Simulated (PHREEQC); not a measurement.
KOH is added in steps, without added water, to 1 kg of water holding 0.018 mol HF and 0.033 mol CaCl2, at 45 °C. Oxygen is held at 0.21 atm. No CO2 enters from the air. No solid was allowed to form.

Base run: PHREEQC, ion-association model, wateq4f.dat. Each further column changes one thing. The table gives pH.

```csv
KOH added (mol),base,CaCl2 replaced by CdCl2 at the same molality,diluted 100-fold with water,temperature from 45 to 5 °C,solids may form
0,2.53,2.56,3.87,(withheld),1.88
0.0036,2.79,2.83,10.91,2.65,(withheld)
0.0072,3.07,3.13,11.21,(withheld),2.10
0.0108,3.38,3.44,11.38,(withheld),2.27
0.0132,3.63,3.69,11.46,3.40,2.45
0.0168,4.34,4.39,(withheld),4.08,3.05
0.0204,10.64,8.37,(withheld),11.69,10.65
0.024,11.04,8.82,11.71,12.10,11.05
```

Q: Fill in the missing entries.

A: 
- 0, temperature from 45 to 5 °C: 2.43
- 0.0036, solids may form: 1.97
- 0.0072, temperature from 45 to 5 °C: 2.89
- 0.0108, temperature from 45 to 5 °C: 3.16
- 0.0168, diluted 100-fold with water: 11.57
- 0.0204, diluted 100-fold with water: 11.65

In at least one series the solution becomes supersaturated in solids that the run did not let form, among them Fluorite. Constants without temperature data keep their 25 °C values here. wateq4f.dat counts part of the HF as a dimer, H2F2, which phreeqc.dat doesn't know; its constant is uncertain. Solids allowed in the column 'solids may form': Fluorite, Portlandite.
